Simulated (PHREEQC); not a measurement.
Part of a PHREEQC output (ion-association model, phreeqc.dat) (species under 1e-09 mol/kgw left out):

```
Initial solution 1.

-----------------------------Solution composition------------------------------

	Elements           Molality       Moles

	Cl                1.700e-04   1.700e-04
	F                 1.000e-02   1.000e-02
	K                 3.600e-04   3.600e-04
	Na                1.700e-04   1.700e-04
	P                 1.800e-04   1.800e-04

----------------------------Description of solution----------------------------

                                       pH  =   2.648      Charge balance
                                       pe  =   4.000
    Specific Conductance (µS/cm,  20°C)  = 871
                        Density (g/cm³)  =   0.99834
                               Volume (L)  =   1.00190
                        Activity of water  =   1.000
                 Ionic strength (mol/kgw)  =   2.903e-03
                       Mass of water (kg)  =   1.000e+00
                 Total alkalinity (eq/kg)  =  -9.820e-03
                       Temperature (°C)  =  20.00
                  Electrical balance (eq)  =   4.879e-14
 Percent error, 100*(Cat-|An|)/(Cat+|An|)  =   0.00
                               Iterations  =   9
                                  Total H  = 1.110226e+02
                                  Total O  = 5.550694e+01

----------------------------Distribution of species----------------------------

                                               Log       Log       Log    mole V
   Species          Molality    Activity  Molality  Activity     Gamma  cm³/mol

   H+              2.373e-03   2.248e-03    -2.625    -2.648    -0.024      0.00
   H2O             5.551e+01   9.998e-01     1.744    -0.000     0.000     18.05
Cl            1.700e-04
   Cl-             1.700e-04   1.603e-04    -3.770    -3.795    -0.026     17.93
F             1.000e-02
   HF              7.338e-03   7.343e-03    -2.134    -2.134     0.000     12.26
   F-              2.526e-03   2.381e-03    -2.598    -2.623    -0.026     -1.37
   HF2-            6.820e-05   6.432e-05    -4.166    -4.192    -0.025     21.83
   NaF             2.193e-07   2.195e-07    -6.659    -6.659     0.000      7.06
K             3.600e-04
   K+              3.600e-04   3.394e-04    -3.444    -3.469    -0.026      8.86
Na            1.700e-04
   Na+             1.698e-04   1.602e-04    -3.770    -3.795    -0.025     -1.73
   NaF             2.193e-07   2.195e-07    -6.659    -6.659     0.000      7.06
P             1.800e-04
   H2PO4-          1.391e-04   1.314e-04    -3.857    -3.882    -0.025     33.34
   H3PO4           4.089e-05   4.092e-05    -4.388    -4.388     0.000     47.12
   HPO4-2          4.440e-09   3.526e-09    -8.353    -8.453    -0.100      6.93

------------------------------Saturation indices-------------------------------

  Phase               SI** log IAP   log K(293 K,   1 atm)

  H2(g)           -13.34    -16.42   -3.09  H2
  H2O(g)           -1.63     -0.00    1.63  H2O
  Halite           -9.16     -7.59    1.57  NaCl
  O2(g)           -58.32    -61.17   -2.85  O2
  Sylvite          -8.14     -7.26    0.87  KCl

**For a gas, SI = log10(fugacity). Fugacity = pressure * phi / 1 atm.
  For ideal gases, phi = 1.
```

Task: What share of the P does its main species hold, and what mean charge does dissolved P carry?

Result: H2PO4- holds 77 % of the P; over all its species the charge per P is -0.77.

This is a speciation only: nothing precipitates in the calculation. Complexes and solids missing from the database can't appear. Rows of some solids may be left out of the saturation table. The pe isn't typed and stays at its default of 4, so the indices of metals, sulfur and redox gases mean little.
